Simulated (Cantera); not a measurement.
Cantera run:

```python
import numpy as np
import cantera as ct

gas_names = [...]  # 109 gases of nasa_gas.yaml made of C, Cl, H, Si
cond_names = """
    C(gr) C6H6(L) C7H8(L) C8H18(L),n-octa Si(cr) Si(L) SiC(b)
""".split()


# ... load() reads the species with a 1 bar reference pressure and builds the phases ...
atoms = {
    '(CH3)2SiCl2': {'C': 2, 'H': 6, 'Si': 1, 'CL': 2},
    'C2H4': {'C': 2, 'H': 4},
    'H2': {'H': 2},
}
top_T = {'C(gr)': 4500, 'SiC(b)': 3050}  # K; cautious upper limits of use, not melting points


# ... equilibrate(T, P, feed) seeds the gas with the atoms and calls Mixture.equilibrate('TP', solver="vcs", rtol=1e-11, max_steps=5000) ...
results = []
P = 17000  # Pa
for T in [1248, 1398, 1548, 1698, 1848, 1998, 2148, 2298, 2448]:
    for m in [24, 37, 56, 84, 130, 190, 290, 430, 650, 980]:
        feed = {'(CH3)2SiCl2': 1, 'C2H4': 0.005, 'H2': m}  # mol
        mix = equilibrate(T, P, feed)
        results.append((T, P, feed, dict(zip(mix.species_names, mix.species_moles))))

for T, P, feed, n in results:
    print(f"{T:7g} {feed['H2']:10.4g}  " + (" + ".join(c for c in cond_names if n.get(c, 0) > 1e-12) or "gas only"))
```

Output:

```
   1248         24  C(gr) + SiC(b)
   1248         37  C(gr) + SiC(b)
   1248         56  C(gr) + SiC(b)
   1248         84  C(gr) + SiC(b)
   1248        130  C(gr) + SiC(b)
   1248        190  C(gr) + SiC(b)
   1248        290  C(gr) + SiC(b)
   1248        430  C(gr) + SiC(b)
   1248        650  SiC(b)
   1248        980  SiC(b)
   1398         24  C(gr) + SiC(b)
   1398         37  C(gr) + SiC(b)
   1398         56  C(gr) + SiC(b)
   1398         84  C(gr) + SiC(b)
   1398        130  C(gr) + SiC(b)
   1398        190  C(gr) + SiC(b)
   1398        290  C(gr) + SiC(b)
   1398        430  C(gr) + SiC(b)
   1398        650  C(gr) + SiC(b)
   1398        980  C(gr) + SiC(b)
   1548         24  C(gr) + SiC(b)
   1548         37  C(gr) + SiC(b)
   1548         56  C(gr) + SiC(b)
   1548         84  C(gr) + SiC(b)
   1548        130  C(gr) + SiC(b)
   1548        190  C(gr) + SiC(b)
   1548        290  C(gr) + SiC(b)
   1548        430  C(gr) + SiC(b)
   1548        650  C(gr) + SiC(b)
   1548        980  C(gr) + SiC(b)
   1698         24  C(gr) + SiC(b)
   1698         37  C(gr) + SiC(b)
   1698         56  C(gr) + SiC(b)
   1698         84  C(gr) + SiC(b)
   1698        130  C(gr) + SiC(b)
   1698        190  C(gr) + SiC(b)
   1698        290  C(gr) + SiC(b)
   1698        430  C(gr) + SiC(b)
   1698        650  C(gr) + SiC(b)
   1698        980  C(gr) + SiC(b)
   1848         24  C(gr) + SiC(b)
   1848         37  C(gr) + SiC(b)
   1848         56  C(gr) + SiC(b)
   1848         84  C(gr) + SiC(b)
   1848        130  C(gr) + SiC(b)
   1848        190  C(gr) + SiC(b)
   1848        290  C(gr) + SiC(b)
   1848        430  C(gr) + SiC(b)
   1848        650  C(gr) + SiC(b)
   1848        980  C(gr) + SiC(b)
   1998         24  C(gr) + SiC(b)
   1998         37  C(gr) + SiC(b)
   1998         56  C(gr) + SiC(b)
   1998         84  C(gr) + SiC(b)
   1998        130  C(gr) + SiC(b)
   1998        190  C(gr) + SiC(b)
   1998        290  C(gr) + SiC(b)
   1998        430  C(gr) + SiC(b)
   1998        650  SiC(b)
   1998        980  SiC(b)
   2148         24  C(gr) + SiC(b)
   2148         37  C(gr) + SiC(b)
   2148         56  C(gr) + SiC(b)
   2148         84  C(gr) + SiC(b)
   2148        130  C(gr) + SiC(b)
   2148        190  C(gr) + SiC(b)
   2148        290  SiC(b)
   2148        430  SiC(b)
   2148        650  SiC(b)
   2148        980  SiC(b)
   2298         24  C(gr) + SiC(b)
   2298         37  C(gr) + SiC(b)
   2298         56  C(gr) + SiC(b)
   2298         84  C(gr) + SiC(b)
   2298        130  C(gr) + SiC(b)
   2298        190  SiC(b)
   2298        290  SiC(b)
   2298        430  SiC(b)
   2298        650  gas only
   2298        980  gas only
   2448         24  C(gr) + SiC(b)
   2448         37  C(gr) + SiC(b)
   2448         56  C(gr) + SiC(b)
   2448         84  SiC(b)
   2448        130  gas only
   2448        190  gas only
   2448        290  gas only
   2448        430  gas only
   2448        650  gas only
   2448        980  gas only
```

These are equilibrium values from Cantera (NASA tables, ideal gas, pure condensed phases), not measurements of a reactor. The feed counts by its element totals alone. The tables' values for SiCl3 are old estimates.
